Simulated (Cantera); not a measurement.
Reactions in the system H-N-O-Zr

Source: NASA polynomial tables (part measured, part estimated), evaluated in Cantera. Values are per mole of reaction as written; species without (g) are pure solids or liquids, kept so even where they would boil at 1 bar. ZrN: taken at fixed stoichiometry.

2 ZrN + 3 H2O(g) = O3(g) + 2 Zr + 2 NH3(g)

```json
[
 {"T (K)": "2323", "ΔH° (kJ)": "1552.2", "ΔS° (J/K)": "70.9", "ΔG° (kJ)": "1387.5", "log10 K": "-31.20"},
 {"T (K)": "2373", "ΔH° (kJ)": "1553.4", "ΔS° (J/K)": "71.4", "ΔG° (kJ)": "1384.0", "log10 K": "-30.46"},
 {"T (K)": "2423", "ΔH° (kJ)": "1554.6", "ΔS° (J/K)": "71.9", "ΔG° (kJ)": "1380.4", "log10 K": "-29.76"},
 {"T (K)": "2473", "ΔH° (kJ)": "1555.8", "ΔS° (J/K)": "72.4", "ΔG° (kJ)": "1376.8", "log10 K": "-29.08"},
 {"T (K)": "2523", "ΔH° (kJ)": "1557.0", "ΔS° (J/K)": "72.9", "ΔG° (kJ)": "1373.2", "log10 K": "-28.43"},
 {"T (K)": "2573", "ΔH° (kJ)": "1558.2", "ΔS° (J/K)": "73.3", "ΔG° (kJ)": "1369.5", "log10 K": "-27.80"},
 {"T (K)": "2623", "ΔH° (kJ)": "1559.5", "ΔS° (J/K)": "73.8", "ΔG° (kJ)": "1365.8", "log10 K": "-27.20"},
 {"T (K)": "2673", "ΔH° (kJ)": "1560.7", "ΔS° (J/K)": "74.3", "ΔG° (kJ)": "1362.1", "log10 K": "-26.62"},
 {"T (K)": "2723", "ΔH° (kJ)": "1562.0", "ΔS° (J/K)": "74.8", "ΔG° (kJ)": "1358.4", "log10 K": "-26.06"}
]
```

N2O(g) + H2(g) + 2 Zr = H2O(g) + 2 ZrN

```
T (K)  ΔH° (kJ)  ΔS° (J/K)  ΔG° (kJ)  log10 K
-----  --------  ---------  --------  -------
2323    -1095.8     -183.5    -669.7    15.06
2373    -1095.9     -183.5    -660.5    14.54
2423    -1096.0     -183.5    -651.3    14.04
2473    -1096.0     -183.5    -642.1    13.56
2523    -1095.9     -183.5    -633.0    13.10
2573    -1095.9     -183.5    -623.8    12.66
2623    -1095.8     -183.4    -614.6    12.24
2673    -1095.6     -183.4    -605.4    11.83
2723    -1095.5     -183.3    -596.3    11.44
```
